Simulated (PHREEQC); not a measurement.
PHREEQC input (ion-association model, wateq4f.dat):

```
SOLUTION_MASTER_SPECIES
  An  An-  0  An  62.0  # stands for a non-complexing anion
SOLUTION_SPECIES
  An- = An-
    -log_k 0
    -gamma 3.0 0
PHASES
  Fix_H+
    H+ = H+
    -log_k 0
SOLUTION 1
  temp 25
  units mmol/kgw
  pH 7 charge
  Cl 0.0564
  Ca 0.025
  Cd 0.0032
  S(6) 0.019
  Cu(2) 0.019
  Na 5
  An 5
END
SELECTED_OUTPUT 1
  -reset false
  -pH true
  -pe true
  -ionic_strength true
  -water true
  -totals Ca Cd Cl Cu Na S Cu(1) Cu(2) S(-2) S(6)
  -molalities Hfo_wOH Hfo_wOH2+ Hfo_wO- Hfo_sOH Hfo_sOH2+ Hfo_sO- Hfo_sOCd+ Hfo_wOCd+ Hfo_sOHCa+2 Hfo_wOCa+
    Hfo_wSO4- Hfo_wOHSO4-2 Hfo_sOCu+ Hfo_wOCu+
  -saturation_indices Gypsum Portlandite Tenorite Brochantite Antlerite Atacamite Cd(OH)2 CdOHCl Halite Mirabilite
    Chalcanthite
USER_PUNCH 1
  -headings sigma psi
  10 PUNCH EDL("sigma", "Hfo"), EDL("psi", "Hfo")
PRINT
  -reset false
USE solution 1
SURFACE 1
  Hfo_wOH 9.4382e-05 600 0.042
  Hfo_sOH 2.35955e-06
EQUILIBRIUM_PHASES 1
  Fix_H+ -4 HAn 10
    -force_equality true
  O2(g) -0.68 10
END
# ... the last block is repeated for the other 16 points of pH, with NaOH or the acid as the point needs
```

Selected output (columns that matter, 10 of 17 rows; pH added in front):

```
pH	mu	Ca	Cd	Cu	Na	S	si_Gypsum	si_Portlandite	si_Tenorite	si_Brochantite	si_Antlerite	si_Atacamite	si_Cd(OH)2	si_CdOHCl
4	0.0052636	2.5e-05	3.1999e-06	1.8892e-05	0.005	1.7173e-07	-7.0638	-19.534	-4.4734	-17.665	-13.761	-9.3298	-11.281	-9.4343
5	0.0051535	2.5e-05	3.1987e-06	1.6325e-05	0.005	2.1817e-06	-5.9544	-17.532	-2.5361	-10.807	-8.8412	-6.4548	-9.2805	-8.433
6	0.0051129	2.5e-05	3.1918e-06	4.8675e-06	0.005	9.242e-06	-5.326	-15.532	-1.0714	-6.3202	-5.8188	-4.5253	-7.2815	-7.4339
6.5	0.0051214	2.5e-05	3.1643e-06	1.3819e-06	0.0050171	1.3231e-05	-5.1704	-14.533	-0.6806	-5.6012	-5.4905	-4.2437	-6.2857	-6.9381
7.5	0.0051374	2.4995e-05	2.3173e-06	5.1964e-07	0.0050362	1.8585e-05	-5.0234	-12.533	-0.2575	-5.7615	-6.0739	-4.3977	-4.4223	-6.0748
8.5	0.0051406	2.4676e-05	1.6555e-07	7.5428e-07	0.0050478	1.8993e-05	-5.0196	-10.539	-0.0629	-6.9733	-7.4804	-5.0083	-3.5768	-6.2291
9.5	0.0051643	1.6641e-05	5.675e-09	1.8191e-06	0.005097	1.9e-05	-5.1909	-8.7103	0.3203	-7.4404	-8.3307	-5.242	-3.1278	-6.7803
10	0.0052308	8.5845e-06	2.3184e-09	4.0878e-06	0.0051881	1.9e-05	-5.48	-7.9989	0.6718	-7.035	-8.2767	-5.0392	-2.7223	-6.875
11	0.0062061	4.6274e-07	1.4881e-09	9.2183e-06	0.0061902	1.9e-05	-6.775	-7.2826	1.0225	-7.6438	-9.2361	-5.3407	-2.2241	-7.3794
12	0.016538	2.5404e-08	4.5435e-09	1.525e-05	0.016533	1.9e-05	-8.2358	-6.657	1.2082	-8.9874	-10.765	-5.9895	-1.7023	-7.8777
```

Along this series the solution becomes supersaturated in solids that the run did not let form, among them Tenorite. The database's constant for dissolved Cu(OH)2 is higher than later reviews accept.
